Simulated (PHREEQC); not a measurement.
0.014 g of hydrous ferric oxide (600 m²/g; 0.2 weak and 0.005 strong sites per Fe, Dzombak-Morel constants, diffuse double layer) in 1 kg of water with 0.005 mol/kgw of an inert sodium salt and 3.3e-08 mol/kgw MnCl2 and 7.8e-05 mol/kgw MgCl2, at 25 °C; the pH is set by adding NaOH or the inert anion's acid. The system is closed to oxygen. CO2 from the air is kept out. Precipitation was switched off in this run.

Model: ion-association model, wateq4f.dat, run in PHREEQC.

```tsv
pH	Mn sorbed (%)	Mg sorbed (%)	surface charge σ (C/m²)	surface potential ψ (mV)
3	0.0	0.0	0.304	215
3.5	0.0	0.0	0.244	207
4	0.0	0.0	0.184	193
4.5	0.0	0.0	0.133	177
5	0.0	0.0	0.092	158
5.5	0.0	0.0	0.060	137
6	0.2	0.0	0.038	114
6.5	1.8	0.0	0.023	88
7	14.1	0.0	0.013	62
7.5	59.0	0.4	0.006	35
8	91.4	2.5	0.002	13
8.5	97.7	8.2	0.001	3
9	99.0	14.3	0.000	0
9.5	99.3	18.1	0.000	0
10	99.4	19.7	0.000	-1
10.5	99.2	20.3	0.000	-2
11	98.8	20.5	-0.001	-4
```

Along this series the solution becomes supersaturated in solids that the run did not let form, among them Brucite. The oxide is taken as insoluble; below pH 4 it would dissolve.
